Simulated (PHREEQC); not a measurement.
**Nickel, zinc or cadmium bath: speciation**

A solution holds 0.0064 mol ZnSO4, 0.002 mol KCl and 0.027 mol FeSO4 per kg of water, at 93 °C. Closed to the air; pH follows from the charge balance.

Model: ion-association model, wateq4f.dat, run in PHREEQC.

Question: Give the saturation index SI = log(IAP/K) of Zincite(c) (ZnO), Melanterite (FeSO4:7H2O), Goslarite (ZnSO4:7H2O), before anything precipitates. Which could form?

Answer: Zincite(c) -0.68; Melanterite -2.85; Goslarite -3.60. All of them are undersaturated. (pH 5.18.)

At this temperature some constants are extrapolated from 25 °C, and those without enthalpy data are left unchanged.
